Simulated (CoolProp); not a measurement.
A simple Rankine cycle with diethyl ether: condensing at 330.15 K, boiler at 0.69 MPa, turbine inlet 380.5 K, turbine efficiency 0.6, pump efficiency 0.8, no recuperator. Each further row changes one setting.

The numbers come from the reference Helmholtz-energy equation of state, Thol 2014 in CoolProp.

```tsv
case	thermal efficiency (%)	net work (kJ/kg)	heat in (kJ/kg)	turbine exit temperature (K)	volume ratio over the turbine
as stated	6.1	25.1	414	357.5	3.43
turbine inlet 400.5 K	6.0	[?]	457	378.8	3.36
condensing temperature 322.15 K	7.0	[?]	434	353.6	4.39
boiler pressure 0.483 MPa	4.4	18.5	[?]	365.7	2.32
turbine efficiency 0.5	5.0	[?]	414	359.8	3.46
```

What belongs in the gaps?


- turbine inlet 400.5 K, net work (kJ/kg): 27.2
- condensing temperature 322.15 K, net work (kJ/kg): 30.5
- boiler pressure 0.483 MPa, heat in (kJ/kg): 423
- turbine efficiency 0.5, net work (kJ/kg): 20.8
